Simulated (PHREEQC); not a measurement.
A solution holds 0.052 mol SrCl2, 0.00056 mol CO2 and 0.0054 mol MgSO4 per kg of water, at 25 °C. Closed to the air; pH follows from the charge balance.

Model: ion-association model, phreeqc.dat, run in PHREEQC.

Each row changes one thing in this solution. No solid was allowed to form.

```json
[
 {"case": "as made", "pH": "4.75", "ionic strength (mol/kgw)": "0.166", "SrOH+ (mol/kgw)": "6.51e-11"},
 {"case": "CO2 from 0.00056 to 0.000504 mol/kgw", "pH": "4.78", "ionic strength (mol/kgw)": "0.166", "SrOH+ (mol/kgw)": "6.87e-11"},
 {"case": "CO2 left out", "pH": "6.88", "ionic strength (mol/kgw)": "0.166", "SrOH+ (mol/kgw)": "8.66e-9"},
 {"case": "temperature from 25 to 90 °C", "pH": "4.62", "ionic strength (mol/kgw)": "0.164", "SrOH+ (mol/kgw)": "4.29e-11"},
 {"case": "CO2 from 0.00056 to 0.000616 mol/kgw", "pH": "4.73", "ionic strength (mol/kgw)": "0.166", "SrOH+ (mol/kgw)": "6.20e-11"},
 {"case": "MgSO4 left out", "pH": "4.74", "ionic strength (mol/kgw)": "0.156", "SrOH+ (mol/kgw)": "6.68e-11"},
 {"case": "temperature from 25 to 55 °C", "pH": "4.67", "ionic strength (mol/kgw)": "0.165", "SrOH+ (mol/kgw)": "5.16e-11"},
 {"case": "MgSO4 replaced by Na2SO4 at the same molality", "pH": "4.76", "ionic strength (mol/kgw)": "0.161", "SrOH+ (mol/kgw)": "6.60e-11"}
]
```

Some of these states are supersaturated (in Celestite, for instance). Constants without temperature data keep their 25 °C values here.
